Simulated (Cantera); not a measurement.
A Cantera script and what it prints.

```python
import numpy as np
import cantera as ct

gas_names = """
    BOCL CL N
""".split()
cond_names = """
    B2O3(L) B(b) B(L) BN(s)
""".split()


# ... load() reads the species with a 1 bar reference pressure and builds the phases ...
species = {s.name: s for s in load("nasa_gas.yaml", gas_names) + load("nasa_condensed.yaml", cond_names)}
# Each term lists the table entries of one substance; the one whose range holds T is used.
reactions = {
    '3 BOCl(g) = 3 Cl(g) + B2O3 + B':
        [(-3, ['BOCL']), (3, ['CL']), (1, ['B2O3(L)']), (1, ['B(b)', 'B(L)'])],
    'B2O3 + BN + 3 Cl(g) = N(g) + 3 BOCl(g)':
        [(-1, ['B2O3(L)']), (-1, ['BN(s)']), (-3, ['CL']), (1, ['N']), (3, ['BOCL'])],
}


def pick(names, T):
    return next(species[n] for n in names if species[n].thermo.min_temp <= T <= species[n].thermo.max_temp)


results = []
for label, terms in reactions.items():
    print(label)
    print("     T/K   dH/kJ  dS/(J/K)   dG/kJ   log10 K")
    for T in [1700, 1800, 1900, 2000, 2100]:
        used = [(nu, pick(names, T)) for nu, names in terms]
        dH = sum(nu * s.thermo.h(T) for nu, s in used) / 1e6
        dS = sum(nu * s.thermo.s(T) for nu, s in used) / 1e3
        dG = dH - T * dS / 1e3
        logK = -dG * 1e6 / (ct.gas_constant * T * np.log(10))
        results.append((label, T, dH, dS, dG, logK, [s.name for _, s in used]))
        print(f"{T:8g} {dH:8.1f} {dS:8.1f} {dG:8.1f} {logK:8.2f}")
```

Output:

```
3 BOCl(g) = 3 Cl(g) + B2O3 + B
     T/K   dH/kJ  dS/(J/K)   dG/kJ   log10 K
    1700    119.3    -66.0    231.5    -7.11
    1800    123.4    -63.7    238.0    -6.91
    1900    127.4    -61.5    244.3    -6.72
    2000    131.4    -59.4    250.3    -6.54
    2100    135.4    -57.5    256.2    -6.37
B2O3 + BN + 3 Cl(g) = N(g) + 3 BOCl(g)
     T/K   dH/kJ  dS/(J/K)   dG/kJ   log10 K
    1700    608.9    219.3    236.0    -7.25
    1800    604.8    217.0    214.2    -6.22
    1900    600.8    214.8    192.6    -5.30
    2000    596.8    212.8    171.2    -4.47
    2100    592.9    210.9    150.0    -3.73
```

Standard-state values (1 bar) from the NASA 1993 polynomials, evaluated with Cantera. The tables' values for BOCl are old estimates. Condensed species are held in their standard states even where they would react or evaporate.
